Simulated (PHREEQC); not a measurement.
Part of a PHREEQC output (Pitzer model, pitzer.dat) (species under 1e-09 mol/kgw left out):

```
Initial solution 1.

-----------------------------Solution composition------------------------------

	Elements           Molality       Moles

	C(4)              1.941e-03   1.941e-03  Equilibrium with CO2(g)
	S(6)              1.400e-01   1.400e-01

----------------------------Description of solution----------------------------

                                       pH  =   0.904      Charge balance
                                       pe  =   4.000
    Specific Conductance (µS/cm,  50°C)  = 83204
                        Density (g/cm³)  =   0.99636
                               Volume (L)  =   1.01752
                        Activity of water  =   0.995
                 Ionic strength (mol/kgw)  =   1.820e-01
                       Mass of water (kg)  =   1.000e+00
                 Total alkalinity (eq/kg)  =  -2.800e-01
                       Total CO2 (mol/kg)  =   1.941e-03
                       Temperature (°C)  =  50.00
                  Electrical balance (eq)  =   6.530e-10
 Percent error, 100*(Cat-|An|)/(Cat+|An|)  =   0.00
                               Iterations  =  20
                         Gamma iterations  =   4
                      Osmotic coefficient  =   0.91469
                         Density of water  =   0.98803
                                  Total H  = 1.112924e+02
                                  Total O  = 5.607010e+01

----------------------------Distribution of species----------------------------

                                                    MacInnes  MacInnes
                                MacInnes       Log       Log       Log    mole V
   Species          Molality    Activity  Molality  Activity     Gamma  cm³/mol

   H+              1.610e-01   1.246e-01    -0.793    -0.904    -0.111      0.00
   H2O             5.551e+01   9.950e-01     1.744    -0.002     0.000     18.23
C(4)          1.941e-03
   CO2             1.941e-03   1.945e-03    -2.712    -2.711     0.001     35.66
   HCO3-           1.280e-08   8.237e-09    -7.893    -8.084    -0.192     26.47
S(6)          1.400e-01
   HSO4-           1.190e-01   9.069e-02    -0.924    -1.042    -0.118     41.71
   SO4-2           2.101e-02   3.707e-03    -1.678    -2.431    -0.753     17.64

------------------------------Saturation indices-------------------------------

  Phase               SI** log IAP   log K(323 K,   1 atm)

  CO2(g)           -1.00     -2.71   -1.71  CO2	 Pressure   0.1 atm, phi 1.000
  H2O(g)           -0.92     -0.00    0.92  H2O

**For a gas, SI = log10(fugacity). Fugacity = pressure * phi / 1 atm.
  For ideal gases, phi = 1.
```

Question: What share of the S does its main species hold, and what mean charge does dissolved S carry?

Answer: HSO4- holds 85 % of the S; over all its species the charge per S is -1.15.

Precipitation was switched off in this run. At this temperature some constants are extrapolated from 25 °C, and those without enthalpy data are left unchanged. Rows of some solids may be left out of the saturation table. The pe isn't typed and stays at its default of 4, so the indices of metals, sulfur and redox gases mean little. Solids whose constants lack an enthalpy keep their 25 °C log K in the table.
